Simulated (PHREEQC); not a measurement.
# Acid mine or pickling water

Synthetic water in mmol/kgw, 20 °C, pH 2.34, pe 10.9:

| constituent | mmol/kgw |
|---|---|
| Na | 177 |
| K | 17.2 |
| Ca | 17.5 |
| Mg | 19.5 |
| Cl | 55.2 |
| S(6) | 125 |
| Al | 0.429 |
| Ba | 0.06 |
| N(5) | 1.73 |

Cl is adjusted to close the charge balance.
Valence states are taken as typed.

The numbers come from PHREEQC with the ion-association model, phreeqc.dat.

```json
{
 "ionic_strength": "0.316 mol/kgw",
 "activity_of_water": "0.994",
 "specific_conductance": "17400 µS/cm",
 "density": "1.015 g/cm³",
 "total_alkalinity": "-16.7 meq/kg"
}
```

```csv
species,molality,activity,log γ
Na+,0.162,0.118,-0.136
SO4-2,0.0778,0.0193,-0.604
Cl-,0.0346,0.0237,-0.165
K+,0.0154,0.0104,-0.168
NaSO4-,0.0154,0.0111,-0.142
HSO4-,0.0105,0.00772,-0.134
```

No solid was allowed to form. Examples of supersaturated solids here: Barite, Gypsum. Others may be too.
